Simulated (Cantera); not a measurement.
A Cantera script and its output.

```python
import numpy as np
import cantera as ct

gas = ct.Solution("gri30.yaml")
gas.TP = 300, 46000
flame = ct.CounterflowDiffusionFlame(gas, width=0.02)
flame.fuel_inlet.X, flame.fuel_inlet.T = {'C2H4': 1, 'N2': 1}, 300
flame.oxidizer_inlet.X, flame.oxidizer_inlet.T = {'O2': 0.24, 'N2': 0.76}, 750
flame.set_refine_criteria(ratio=3, slope=0.12, curve=0.24, prune=0.03)
show = ['OH', 'H', 'NO', 'CO', 'C2H2']

rows = []
print(f"{'mdot':>8s}{'a_max':>10s}{'a_mean':>10s}{'Tmax/K':>9s}" + "".join(f"{s:>11s}" for s in show) + "   (peak mole fractions)")
for i, mdot in enumerate([0.12, 0.16, 0.21, 0.28, 0.38, 0.52, 0.7, 0.95, 1.3]):  # kg/m2/s on the oxidiser side
    flame.oxidizer_inlet.mdot, flame.fuel_inlet.mdot = mdot, 1.7 * mdot
    flame.solve(loglevel=0, auto=(i == 0))
    if flame.T.max() < max(300, 750) + 100:
        print(f"{mdot:8.3g}  no burning solution found from the previous one")
        break
    dT = np.abs(np.gradient(flame.T, flame.grid))
    rows.append([flame.strain_rate("max"), flame.strain_rate("mean"), flame.T.max(),
                 *(flame.X[gas.species_index(s)].max() for s in show), max(dT[0], dT[-1]) / dT.max()])
    print(f"{mdot:8.3g}{rows[-1][0]:10.1f}{rows[-1][1]:10.1f}{rows[-1][2]:9.1f}" + "".join(f"{x:11.3e}" for x in rows[-1][3:-1]))
```

Output:

```
    mdot     a_max    a_mean   Tmax/K         OH          H         NO         CO       C2H2   (peak mole fractions)
    0.12     258.7      47.8   2244.6  1.177e-02  8.722e-03  5.177e-04  1.126e-01  7.561e-02
    0.16     335.2      63.7   2229.1  1.156e-02  9.017e-03  4.870e-04  1.108e-01  7.498e-02
    0.21     429.0      83.7   2213.8  1.134e-02  9.272e-03  4.565e-04  1.090e-01  7.423e-02
    0.28     558.0     111.5   2198.3  1.111e-02  9.534e-03  4.229e-04  1.073e-01  7.337e-02
    0.38     739.1     151.4   2184.5  1.093e-02  9.832e-03  3.875e-04  1.059e-01  7.246e-02
    0.52     986.5     207.2   2165.6  1.064e-02  1.006e-02  3.447e-04  1.046e-01  7.087e-02
     0.7    1297.0     278.9   2145.4  1.032e-02  1.023e-02  3.012e-04  1.036e-01  6.912e-02
    0.95    1717.3     378.5   2121.8  9.932e-03  1.033e-02  2.547e-04  1.033e-01  6.673e-02
     1.3    2288.2     517.9   2091.9  9.412e-03  1.031e-02  2.048e-04  1.037e-01  6.340e-02
```

Cantera simulation using GRI-Mech 3.0 (53 species, 325 reactions); the numbers are that mechanism's predictions, not measurements. GRI-Mech 3.0 was tuned for natural gas; its chemistry of ethylene as a main component is partial and can be far from experiment. GRI-Mech 3.0 has no aromatics or soot, which form on the fuel side of real flames. The maximum strain rate includes the flame's own expansion and is several times the mean.
